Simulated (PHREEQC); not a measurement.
Predominance of Cu at 40 °C: total Cu 0.0001 mol/kgw, C(4) 0.041, Cl 0.00022, in an inert sodium salt; pH is set by adding NaOH or an inert acid, and the ionic strength runs from 0.22 to 0.71 mol/kgw over the map. No CO2 enters from the air. The second axis is pe, inside the stability field of water, with full redox equilibrium; C(-4) is shut off. Only these solids could form: Tenorite, Malachite, Atacamite, CuMetal, Cuprite, Nantokite.  Each point names the form that holds most of the Cu.

Computed with PHREEQC (ion-association model, wateq4f.dat).

At pe = -2.5, how does the predominant form change with pH (grid from 3 to 13, step 1)?

CuMetal (solid) at pH 3 to 9; Cuprite (solid) at pH 10 to 13.

At pe = 8, how does the predominant form change with pH (grid from 1 to 11, step 1)?

Cu+2 at pH 1 to 5; Malachite (solid) at pH 6 to 8; Tenorite (solid) at pH 9 to 11.

Phases and species missing from the database can't appear, and slow reactions may keep a real system off this map. Constants without temperature data keep their 25 °C values here. Bromine and chlorine redox is not in the database.
